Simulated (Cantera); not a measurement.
Mixture: C₂H₄ : O₂ : N₂ = 1 : 2.14 : 8.06 (molar parts), at 300000 Pa, adiabatic and at constant pressure. Ignition delay is the time to a rise of 400 K.

Detailed kinetics in Cantera: GRI-Mech 3.0 (53 species, 325 reactions). GRI-Mech 3.0 was tuned for natural gas; its chemistry of ethylene as a main component is partial and can be far from experiment. Where the delays flatten at high temperature, the 400 K rule measures the pace of heat release, not the induction time.

Predict: delay at 1198 K; delay at 1348 K; delay at 1498 K; delay at 1648 K; delay at 1798 K; apparent activation energy between 1723 and 1873 K.


| Item | Value |
|---|---|
| delay at 1198 K | 0.712 ms |
| delay at 1348 K | 36.5 µs |
| delay at 1498 K | 11.6 µs |
| delay at 1648 K | 6.15 µs |
| delay at 1798 K | 3.90 µs |
| apparent activation energy between 1723 and 1873 K | 72 kJ/mol |
